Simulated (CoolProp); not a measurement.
The fluid at 414.41 K and 0.408 MPa (stagnation) flows isentropically through a choked orifice. The same conditions are run with several fluids, on thermodynamics alone (safety and materials aside).

Model: reference Helmholtz-energy equation of state of each fluid (diethyl ether: Thol 2014; R245ca: Zhou 2016; R1234ze(E): Thol 2016; R507A: Lemmon 2003; isohexane: Lemmon 2006), in CoolProp. Blends and air are pseudo-pure fits.

```csv
fluid,throat to inlet pressure ratio,mass flux (kg/(m² s)),throat temperature (K)
diethyl ether,0.600,1190,401.3
R245ca,0.598,1600,401.6
R1234ze(E),0.593,1480,398.7
R507A,0.589,1380,396.4
isohexane,0.607,1290,403.8
```
